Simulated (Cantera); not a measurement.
**Carbothermic reduction: CuO + C + N2 + CO**

Feed: 1 mol CuO, 1.3 mol C, 0.54 mol N2, 0.82 mol CO, held at 1098 K and 0.0100 bar.

These are equilibrium values from Cantera (NASA tables, ideal gas, pure condensed phases), not measurements of a reactor. Candidate condensed phases: C, Cu, CuO, Cu2O; 27 gas species. Kinetics and transport are ignored.

```yaml
x(CO): 0.771
x(N2): 0.229
x(CO2): 0.000542
n(C(graphite)): 0.301 mol
n(Cu(s)): 1.00 mol
gas_amount: 2.359 mol
```
